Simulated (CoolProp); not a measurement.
A simple Rankine cycle with R1234yf: condensing at 308.15 K, boiler at 2.77 MPa, turbine inlet 409 K, turbine efficiency 0.65, pump efficiency 0.6, no recuperator. Each further row changes one setting.

The numbers come from the reference Helmholtz-energy equation of state, Lemmon 2022 in CoolProp.

```json
[
 {"case": "as stated", "thermal efficiency (%)": "6.5", "net work (kJ/kg)": "14.6", "heat in (kJ/kg)": "226", "turbine exit temperature (K)": "___", "volume ratio over the turbine": "3.33"},
 {"case": "condensing temperature 300.15 K", "thermal efficiency (%)": "___", "net work (kJ/kg)": "___", "heat in (kJ/kg)": "237", "turbine exit temperature (K)": "___", "volume ratio over the turbine": "___"},
 {"case": "boiler pressure 1.94 MPa", "thermal efficiency (%)": "4.7", "net work (kJ/kg)": "11.2", "heat in (kJ/kg)": "236", "turbine exit temperature (K)": "389.0", "volume ratio over the turbine": "2.23"},
 {"case": "turbine efficiency 0.55", "thermal efficiency (%)": "___", "net work (kJ/kg)": "11.9", "heat in (kJ/kg)": "226", "turbine exit temperature (K)": "379.3", "volume ratio over the turbine": "___"}
]
```

Task: Fill in the missing entries.

Result: 
- as stated, turbine exit temperature (K): 376.8
- condensing temperature 300.15 K, thermal efficiency (%): 7.5
- condensing temperature 300.15 K, net work (kJ/kg): 17.8
- condensing temperature 300.15 K, turbine exit temperature (K): 372.0
- condensing temperature 300.15 K, volume ratio over the turbine: 4.15
- turbine efficiency 0.55, thermal efficiency (%): 5.3
- turbine efficiency 0.55, volume ratio over the turbine: 3.36
